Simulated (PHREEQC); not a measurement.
PHREEQC input (ion-association model, phreeqc.dat):

```
SOLUTION 1
  temp 60
  units mmol/kgw
  pH 7 charge
  Cl 19
  K 19
END
USE solution 1
INCREMENTAL_REACTIONS true
KINETICS 1
  Quartz
    -formula SiO2
    -m0 0.66
    -parms 5.6 1
  -steps 6.25e+06 6.25e+06 6.25e+06 6.25e+06 6.25e+06 6.25e+06 6.25e+06 6.25e+06 6.25e+06 6.25e+06 6.25e+06 6.25e+06 6.25e+06 6.25e+06 6.25e+06 6.25e+06
  -cvode true
EQUILIBRIUM_PHASES 1
  CO2(g) -2.5 10
  O2(g) -0.68 10
SELECTED_OUTPUT 1
  -reset false
  -pH true
  -pe true
  -ionic_strength true
  -water true
  -kinetic_reactants Quartz
  -totals C Cl K Si C(-4) C(4)
  -molalities H+ K+ H4SiO4 Cl- CO3-2 OH- O2 HCO3- CO2 (CO2)2
    H3SiO4- H2SiO4-2
  -saturation_indices Quartz Chalcedony Sylvite
PRINT
  -reset false
END
```

Selected output (columns that matter, 16 of 16 rows; time (s) added in front):

```
time (s)	pH	mu	C	Si	m_H+	m_H4SiO4	m_OH-	m_HCO3-	si_Quartz	si_Chalcedony	k_Quartz	dk_Quartz
6.25e+06	5.2829	0.019006	5.7646e-05	2.0539e-05	5.8927e-06	2.0537e-05	2.1484e-08	5.8692e-06	-1.1658	-1.4973	0.65998	-2.0538e-05
1.25e+07	5.2828	0.019006	5.7645e-05	3.9674e-05	5.8935e-06	3.9671e-05	2.1481e-08	5.8683e-06	-0.8799	-1.2114	0.65996	-1.9136e-05
1.875e+07	5.2828	0.019006	5.7645e-05	5.7503e-05	5.8943e-06	5.7498e-05	2.1478e-08	5.8676e-06	-0.7187	-1.0502	0.65994	-1.7829e-05
2.5e+07	5.2827	0.019006	5.7644e-05	7.4114e-05	5.8951e-06	7.4108e-05	2.1475e-08	5.8668e-06	-0.6085	-0.94	0.65993	-1.6611e-05
3.125e+07	5.2827	0.019006	5.7643e-05	8.9591e-05	5.8957e-06	8.9583e-05	2.1473e-08	5.8661e-06	-0.5261	-0.8576	0.65991	-1.5477e-05
3.75e+07	5.2826	0.019006	5.7643e-05	0.00010401	5.8964e-06	0.000104	2.147e-08	5.8655e-06	-0.4613	-0.7928	0.6599	-1.442e-05
4.375e+07	5.2826	0.019006	5.7642e-05	0.00011745	5.897e-06	0.00011744	2.1468e-08	5.8649e-06	-0.4086	-0.74	0.65988	-1.3436e-05
5e+07	5.2825	0.019006	5.7641e-05	0.00012997	5.8975e-06	0.00012996	2.1466e-08	5.8644e-06	-0.3646	-0.696	0.65987	-1.2519e-05
5.625e+07	5.2825	0.019006	5.7641e-05	0.00014163	5.898e-06	0.00014162	2.1464e-08	5.8639e-06	-0.3272	-0.6587	0.65986	-1.1664e-05
6.25e+07	5.2824	0.019006	5.764e-05	0.0001525	5.8985e-06	0.00015249	2.1463e-08	5.8634e-06	-0.2951	-0.6266	0.65985	-1.0868e-05
6.875e+07	5.2824	0.019006	5.764e-05	0.00016263	5.8989e-06	0.00016261	2.1461e-08	5.863e-06	-0.2672	-0.5987	0.65984	-1.0126e-05
7.5e+07	5.2824	0.019006	5.764e-05	0.00017206	5.8993e-06	0.00017205	2.146e-08	5.8625e-06	-0.2427	-0.5742	0.65983	-9.4349e-06
8.125e+07	5.2824	0.019006	5.7639e-05	0.00018085	5.8997e-06	0.00018084	2.1458e-08	5.8622e-06	-0.2211	-0.5525	0.65982	-8.7908e-06
8.75e+07	5.2823	0.019006	5.7639e-05	0.00018904	5.9001e-06	0.00018903	2.1457e-08	5.8618e-06	-0.2018	-0.5333	0.65981	-8.1906e-06
9.375e+07	5.2823	0.019006	5.7639e-05	0.00019667	5.9004e-06	0.00019666	2.1456e-08	5.8615e-06	-0.1847	-0.5161	0.6598	-7.6314e-06
1e+08	5.2823	0.019006	5.7638e-05	0.00020378	5.9007e-06	0.00020377	2.1455e-08	5.8612e-06	-0.1692	-0.5007	0.6598	-7.1103e-06
```

Away from 25 °C the constants follow the database's enthalpies or fits; those with neither stay at their 25 °C values.
